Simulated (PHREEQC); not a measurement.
Solution (25 °C): 180 mmol/kgw KHCO3, 0.94 mmol/kgw Na2HPO4 and 0.88 mmol/kgw NaCl. Closed to the air; pH follows from the charge balance.

The numbers come from PHREEQC with the ion-association model, phreeqc.dat.

```
quantity                   before    after
------------------------  -------  -------
pH                           8.08     9.02
ionic strength (mol/kgw)    0.186  0.00368
Na+ (mol/kgw)             0.00259  0.00276
```

Name the change that produced these shifts.
A. 0.016 mol/kgw (NH4)2SO4 added
B. Na2HPO4 from 0.00094 to 0.00103 mol/kgw
C. Na2HPO4 left out
D. temperature from 25 to 30 °C
E. KHCO3 left out

E, KHCO3 left out

This is a speciation only: nothing precipitates in the calculation.
